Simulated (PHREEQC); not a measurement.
PHREEQC input (ion-association model, wateq4f.dat):

```
SOLUTION 1
  temp 25
  units mmol/kgw
  pH 7 charge
  Si 1.2
  F 7.2
  I 60
  Cd 30
END
```

Output:

```
Initial solution 1.

-----------------------------Solution composition------------------------------

	Elements           Molality       Moles

	Cd                3.000e-02   3.000e-02
	F                 7.200e-03   7.200e-03
	I                 6.000e-02   6.000e-02
	Si                1.200e-03   1.200e-03

----------------------------Description of solution----------------------------

                                       pH  =   2.700      Charge balance
                                       pe  =   4.000
                        Activity of water  =   0.999
                 Ionic strength (mol/kgw)  =   3.957e-02
                       Mass of water (kg)  =   1.000e+00
                 Total alkalinity (eq/kg)  =  -7.200e-03
                       Temperature (°C)  =  25.00
                  Electrical balance (eq)  =   9.285e-16
 Percent error, 100*(Cat-|An|)/(Cat+|An|)  =   0.00
                               Iterations  =  27
                                  Total H  = 1.110181e+02
                                  Total O  = 5.550787e+01

----------------------------Distribution of species----------------------------

                                               Log       Log       Log    mole V
   Species          Molality    Activity  Molality  Activity     Gamma  cm³/mol

   H+              2.311e-03   1.995e-03    -2.636    -2.700    -0.064      0.00
   OH-             6.062e-12   5.012e-12   -11.217   -11.300    -0.083     (0)
   H2O             5.551e+01   9.989e-01     1.744    -0.000     0.000     18.07
Cd            3.000e-02
   CdI+            1.458e-02   1.217e-02    -1.836    -1.915    -0.079     (0)
   CdI2            8.099e-03   8.173e-03    -2.092    -2.088     0.004     (0)
   Cd+2            7.286e-03   3.534e-03    -2.138    -2.452    -0.314     (0)
   CdF+            3.100e-05   2.587e-05    -4.509    -4.587    -0.079     (0)
   CdF2            3.743e-08   3.778e-08    -7.427    -7.423     0.004     (0)
   CdOH+           1.763e-10   1.472e-10    -9.754    -9.832    -0.079     (0)
   Cd2OH+3         1.298e-11   2.547e-12   -10.887   -11.594    -0.707     (0)
   Cd(OH)2         3.921e-18   3.957e-18   -17.407   -17.403     0.004     (0)
   Cd(OH)3-        2.664e-28   2.223e-28   -27.575   -27.653    -0.079     (0)
   Cd(OH)4-2       2.045e-39   9.919e-40   -38.689   -39.004    -0.314     (0)
F             7.200e-03
   HF              1.724e-03   1.740e-03    -2.763    -2.760     0.004     (0)
   SiF6-2          7.861e-04   3.887e-04    -3.105    -3.410    -0.306     (0)
   F-              7.032e-04   5.814e-04    -3.153    -3.235    -0.083     (0)
   CdF+            3.100e-05   2.587e-05    -4.509    -4.587    -0.079     (0)
   H2F2            7.816e-06   7.887e-06    -5.107    -5.103     0.004     (0)
   HF2-            4.694e-06   3.881e-06    -5.328    -5.411    -0.083     (0)
   CdF2            3.743e-08   3.778e-08    -7.427    -7.423     0.004     (0)
H(0)          5.585e-17
   H2              2.792e-17   2.818e-17   -16.554   -16.550     0.004     (0)
I             6.000e-02
   I-              2.922e-02   2.438e-02    -1.534    -1.613    -0.079     (0)
   CdI+            1.458e-02   1.217e-02    -1.836    -1.915    -0.079     (0)
   CdI2            8.099e-03   8.173e-03    -2.092    -2.088     0.004     (0)
O(0)          0.000e+00
   O2              0.000e+00   0.000e+00   -59.285   -59.281     0.004     (0)
Si            1.200e-03
   SiF6-2          7.861e-04   3.887e-04    -3.105    -3.410    -0.306     (0)
   H4SiO4          4.139e-04   4.177e-04    -3.383    -3.379     0.004     (0)
   H3SiO4-         3.715e-11   3.087e-11   -10.430   -10.510    -0.080     (0)
   H2SiO4-2        2.100e-21   1.052e-21   -20.678   -20.978    -0.300     (0)

------------------------------Saturation indices-------------------------------

  Phase               SI** log IAP   log K(298 K,   1 atm)

  Cd(gamma)       -24.04    -10.45   13.59  Cd
  Cd(OH)2         -10.70      2.95   13.65  Cd(OH)2
  Cd(OH)2(a)      -10.78      2.95   13.73  Cd(OH)2
  CdF2             -5.94     -8.92   -2.98  CdF2
  CdI2             -2.07     -5.68   -3.61  CdI2
  CdMetal         -23.94    -10.45   13.49  Cd
  CdSiO3           -9.49     -0.43    9.06  CdSiO3
  Chalcedony        0.17     -3.38   -3.55  SiO2
  Cristobalite      0.21     -3.38   -3.59  SiO2
  H2(g)           -13.40    -16.55   -3.15  H2
  H2O(g)           -1.51     -0.00    1.51  H2O
  Monteponite     -10.82      2.95   13.77  CdO
  O2(g)           -56.39    -59.28   -2.89  O2
  Quartz            0.60     -3.38   -3.98  SiO2
  Silicagel        -0.36     -3.38   -3.02  SiO2
  SiO2(a)          -0.67     -3.38   -2.71  SiO2

**For a gas, SI = log10(fugacity). Fugacity = pressure * phi / 1 atm.
  For ideal gases, phi = 1.
```

No solid was allowed to form. Saturation is exceeded, for instance for Quartz (slow to form), Chalcedony (slow to form); the values hold only as long as no solid forms. SiF6-2 is the database's only silicon fluoride. Rows of some solids may be left out of the saturation table. The pe isn't typed and stays at its default of 4, so the indices of metals, sulfur and redox gases mean little.
